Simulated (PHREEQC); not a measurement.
NaOH is added in steps, without added water, to 1 kg of water holding 0.0071 mol/kgw CuSO4, at 41 °C. Oxygen alone is held at its pressure in air (log pO2 = -0.68). The system is closed to CO2. Precipitation was switched off in this run.

Base run: PHREEQC, ion-association model, wateq4f.dat. Each further column changes one thing. The table gives Cu+2 (mol/kgw).

```
NaOH added (mol)      base  Debye-Hückel limiting law  Davies equation for every ion  metal-ligand complexes left out  all activity coefficients set to 1
----------------  --------  -------------------------  -----------------------------  -------------------------------  ----------------------------------
0                  0.00511                    0.00546                        0.00517                          0.00707                             0.00380
0.002              0.00363                    0.00391                        0.00368                          0.00512                             0.00255
0.005              0.00155                          ?                        0.00158                          0.00221                             0.00102
0.008             0.000225                   0.000239                       0.000233                         0.000249                            0.000197
0.01               6.70e-5                    7.04e-5                        6.96e-5                          6.87e-5                             6.62e-5
0.012              2.18e-5                          ?                        2.26e-5                          2.20e-5                             2.21e-5
0.015              1.20e-9                    1.47e-9                        1.23e-9                          1.21e-9                            5.08e-10
0.018             5.53e-11                   6.98e-11                       5.70e-11                         5.59e-11                            2.24e-11
0.02              2.43e-11                          ?                       2.51e-11                         2.46e-11                            9.60e-12
```

### Question
Some entries are withheld; supply them.

### Answer

- 0.005, Debye-Hückel limiting law: 0.00169
- 0.012, Debye-Hückel limiting law: 2.28e-5
- 0.02, Debye-Hückel limiting law: 3.12e-11

In at least one series the solution becomes supersaturated in solids that the run did not let form, among them Tenorite, Brochantite, Antlerite. Constants without temperature data keep their 25 °C values here. The database's constant for dissolved Cu(OH)2 is higher than later reviews accept.
